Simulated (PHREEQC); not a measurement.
Part of a PHREEQC output (ion-association model, phreeqc.dat) (species under 1e-09 mol/kgw left out):

```
Initial solution 1.

-----------------------------Solution composition------------------------------

	Elements           Molality       Moles

	Cl                2.683e-01   2.683e-01
	K                 8.300e-03   8.300e-03
	Mn(2)             4.100e-05   4.100e-05
	S(6)              4.100e-05   4.100e-05
	Zn                1.300e-01   1.300e-01

----------------------------Description of solution----------------------------

                                       pH  =   4.794      Charge balance
                                       pe  =   4.000
    Specific Conductance (µS/cm,  55°C)  = 31430
                        Density (g/cm³)  =   1.00132
                               Volume (L)  =   1.01700
                        Activity of water  =   0.994
                 Ionic strength (mol/kgw)  =   3.030e-01
                       Mass of water (kg)  =   1.000e+00
                 Total alkalinity (eq/kg)  =   1.094e-14
                       Temperature (°C)  =  55.00
                  Electrical balance (eq)  =   1.271e-11
 Percent error, 100*(Cat-|An|)/(Cat+|An|)  =   0.00
                               Iterations  =   7
                                  Total H  = 1.110125e+02
                                  Total O  = 5.550640e+01

----------------------------Distribution of species----------------------------

                                               Log       Log       Log    mole V
   Species          Molality    Activity  Molality  Activity     Gamma  cm³/mol

   H+              2.081e-05   1.607e-05    -4.682    -4.794    -0.112      0.00
   OH-             6.867e-09   4.527e-09    -8.163    -8.344    -0.181     -2.88
   H2O             5.551e+01   9.940e-01     1.744    -0.003     0.000     18.28
Cl            2.683e-01
   Cl-             2.157e-01   1.447e-01    -0.666    -0.839    -0.173     18.77
   ZnCl+           3.920e-02   2.642e-02    -1.407    -1.578    -0.171      5.49
   ZnCl2           4.166e-03   4.467e-03    -2.380    -2.350     0.030     61.01
   ZnCl3-          1.268e-03   8.542e-04    -2.897    -3.068    -0.171     16.91
   ZnCl4-2         3.206e-04   7.690e-05    -3.494    -4.114    -0.620    151.16
   MnCl+           7.573e-06   5.300e-06    -5.121    -5.276    -0.155      1.20
   ZnOHCl          5.635e-06   6.042e-06    -5.249    -5.219     0.030     (0)
   MnCl2           3.123e-07   3.348e-07    -6.505    -6.475     0.030     60.16
   MnCl3-          1.907e-08   1.335e-08    -7.720    -7.875    -0.155     43.58
K             8.300e-03
   K+              8.300e-03   5.528e-03    -2.081    -2.257    -0.176     10.13
   KSO4-           3.657e-07   2.593e-07    -6.437    -6.586    -0.149     34.95
Mn(2)         4.100e-05
   Mn+2            3.308e-05   8.990e-06    -4.480    -5.046    -0.566    -17.16
   MnCl+           7.573e-06   5.300e-06    -5.121    -5.276    -0.155      1.20
   MnCl2           3.123e-07   3.348e-07    -6.505    -6.475     0.030     60.16
   MnCl3-          1.907e-08   1.335e-08    -7.720    -7.875    -0.155     43.58
   MnSO4           1.041e-08   1.116e-08    -7.983    -7.952     0.030     13.27
S(6)          4.100e-05
   ZnSO4           2.281e-05   2.446e-05    -4.642    -4.612     0.030     18.36
   SO4-2           1.779e-05   4.149e-06    -4.750    -5.382    -0.632     18.67
   KSO4-           3.657e-07   2.593e-07    -6.437    -6.586    -0.149     34.95
   HSO4-           1.858e-08   1.338e-08    -7.731    -7.874    -0.143     41.94
   MnSO4           1.041e-08   1.116e-08    -7.983    -7.952     0.030     13.27
   Zn(SO4)2-2      2.489e-09   6.688e-10    -8.604    -9.175    -0.571      7.24
Zn            1.300e-01
   Zn+2            8.500e-02   2.039e-02    -1.071    -1.691    -0.620    -25.77
   ZnCl+           3.920e-02   2.642e-02    -1.407    -1.578    -0.171      5.49
   ZnCl2           4.166e-03   4.467e-03    -2.380    -2.350     0.030     61.01
   ZnCl3-          1.268e-03   8.542e-04    -2.897    -3.068    -0.171     16.91
   ZnCl4-2         3.206e-04   7.690e-05    -3.494    -4.114    -0.620    151.16
   ZnSO4           2.281e-05   2.446e-05    -4.642    -4.612     0.030     18.36
   ZnOH+           1.518e-05   1.093e-05    -4.819    -4.961    -0.143     (0)
   ZnOHCl          5.635e-06   6.042e-06    -5.249    -5.219     0.030     (0)
   Zn(SO4)2-2      2.489e-09   6.688e-10    -8.604    -9.175    -0.571      7.24

------------------------------Saturation indices-------------------------------

  Phase               SI** log IAP   log K(328 K,   1 atm)

  H2(g)           -17.72    -20.86   -3.14  H2
  H2O(g)           -0.81     -0.00    0.81  H2O
  Hausmannite     -23.08     31.20   54.29  Mn3O4
  Manganite       -12.01     13.33   25.34  MnOOH
  O2(g)           -38.83    -41.88   -3.05  O2
  Pyrochroite     -10.66      4.54   15.20  Mn(OH)2
  Pyrolusite      -14.90     22.12   37.02  MnO2:H2O
  Sylvite          -4.13     -3.10    1.04  KCl
  Zn(OH)2(e)       -3.61      7.89   11.50  Zn(OH)2

**For a gas, SI = log10(fugacity). Fugacity = pressure * phi / 1 atm.
  For ideal gases, phi = 1.
```

Problem. What share of the Mn does its main species hold, and what mean charge does dissolved Mn carry?

Solution. Mn+2 holds 81 % of the Mn; over all its species the charge per Mn is 1.80.

Precipitation was switched off in this run. At this temperature some constants are extrapolated from 25 °C, and those without enthalpy data are left unchanged. Rows of some solids may be left out of the saturation table. The pe isn't typed and stays at its default of 4, so the indices of metals, sulfur and redox gases mean little. The printed conductance leaves out ions that have no diffusion coefficient in the database. Solids whose constants lack an enthalpy keep their 25 °C log K in the table.
